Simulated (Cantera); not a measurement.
Thermodynamics of nitride etching, feed TiN + O2

Feed: 1 mol TiN, 0.48 mol O2, held at 8.20 Pa.

Cantera equilibrium calculation (NASA polynomials, part measured and part estimated; ideal gas, pure solids and liquids). Candidate condensed phases: Ti, TiN, TiO, TiO2, Ti2O3, Ti3O5, Ti4O7; 12 gas species. Mutual solubility and eutectic melting of coexisting phases are not modelled. TiN: taken at fixed stoichiometry. Condensed phases not in the tables: Magnéli phases beyond Ti4O7. The numbers say what is thermodynamically allowed, not how fast it happens.

```tsv
T (K)	log p N2	log p TiO	log p Ti	log p TiO2	log p NO	n TiN(s)	n Ti4O7(s)	n Ti3O5(s)	n Ti2O3(s)
1048	-4.09	<-16	<-16	<-16	<-16	0.451	0.137	0	0
1123	-4.09	<-16	<-16	<-16	<-16	0.424	0	0.192	0
1198	-4.09	<-16	<-16	<-16	<-16	0.424	0	0.192	0
1273	-4.09	-15.63	<-16	<-16	<-16	0.424	0	0.192	0
1348	-4.09	-14.14	<-16	-14.99	-15.73	0.360	0	0	0.320
1423	-4.09	-12.81	-15.25	-13.84	-14.99	0.360	0	0	0.320
1498	-4.09	-11.62	-13.78	-12.81	-14.31	0.360	0	0	0.320
1573	-4.09	-10.54	-12.46	-11.87	-13.71	0.360	0	0	0.320
1648	-4.09	-9.57	-11.26	-11.03	-13.16	0.360	0	0	0.320
1723	-4.09	-8.68	-10.17	-10.26	-12.66	0.360	0	0	0.320
```
log p: log10 of the partial pressure in bar; n: condensed amount in mol.

At 1048 K the condensed part is TiN(s) + Ti4O7(s). From 1123 K to 1273 K the condensed part is TiN(s) + Ti3O5(s). From 1348 K to 1723 K the condensed part is TiN(s) + Ti2O3(s).
